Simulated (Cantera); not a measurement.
Input (Python, Cantera) and output of one run.

```python
import numpy as np
import cantera as ct

gas_names = """
    O2 CL2
""".split()
cond_names = """
    Li(L) LiCL(L) Li2O(s)
""".split()


# ... load() reads the species with a 1 bar reference pressure and builds the phases ...
species = {s.name: s for s in load("nasa_gas.yaml", gas_names) + load("nasa_condensed.yaml", cond_names)}
T = 1650
g = {n: (s.thermo.h(T) - T * s.thermo.s(T)) / (ct.gas_constant * T * np.log(10)) for n, s in species.items()}
valid = cond_names  # the entries whose range holds T


def stable(la, lb):
    # potentials (over RT ln 10) of the two non-metals from log10 p(O2) and log10 p(CL2) in bar
    mu = {}
    mu["O"] = (g["O2"] + la) / 2
    mu["Cl"] = (g["CL2"] + lb) / 2
    cost = {}
    for n in valid:
        c = species[n].composition
        cost[n] = (g[n] - sum(c.get(e, 0) * m for e, m in mu.items())) / c["Li"]
    return min(cost, key=cost.get)


results = []
for lb in [0, -1.1, -2.2, -3.2, -4.3, -5.4, -6.5, -7.5, -8.6, -9.7, -10.8, -11.8, -12.9, -14]:
    row = [stable(la, lb) for la in [-17, -16.1, -15.2, -14.3, -13.4, -12.5, -11.6, -10.7, -9.8, -8.9, -8.1, -7.2, -6.3, -5.4, -4.5, -3.6, -2.7, -1.8, -0.9, 0]]
    results.append(row)
    print(f"{lb:6.1f}  " + " ".join(f"{valid.index(n):x}" for n in row))
print("key: " + ", ".join(f"{i:x} {n}" for i, n in enumerate(valid)))
```

It prints:

```
   0.0  1 1 1 1 1 1 1 1 1 1 1 1 1 1 1 1 1 1 1 1
  -1.1  1 1 1 1 1 1 1 1 1 1 1 1 1 1 1 1 1 1 1 1
  -2.2  1 1 1 1 1 1 1 1 1 1 1 1 1 1 1 1 1 1 1 1
  -3.2  1 1 1 1 1 1 1 1 1 1 1 1 1 1 1 1 1 1 1 1
  -4.3  1 1 1 1 1 1 1 1 1 1 1 1 1 1 1 1 1 1 1 1
  -5.4  1 1 1 1 1 1 1 1 1 1 1 1 1 1 1 1 1 1 1 1
  -6.5  1 1 1 1 1 1 1 1 1 1 1 1 1 1 1 1 1 1 1 1
  -7.5  1 1 1 1 1 1 1 1 1 1 1 1 1 1 1 1 1 1 2 2
  -8.6  1 1 1 1 1 1 1 1 1 1 1 1 1 1 1 2 2 2 2 2
  -9.7  1 1 1 1 1 1 1 1 1 1 1 1 1 2 2 2 2 2 2 2
 -10.8  1 1 1 1 1 1 1 1 1 1 1 2 2 2 2 2 2 2 2 2
 -11.8  1 1 1 1 1 1 1 1 2 2 2 2 2 2 2 2 2 2 2 2
 -12.9  1 1 1 1 1 1 2 2 2 2 2 2 2 2 2 2 2 2 2 2
 -14.0  1 1 1 2 2 2 2 2 2 2 2 2 2 2 2 2 2 2 2 2
key: 0 Li(L), 1 LiCL(L), 2 Li2O(s)
```

Standard-state values (1 bar) from the NASA 1993 polynomials, evaluated with Cantera. Not in the tables: the peroxide.
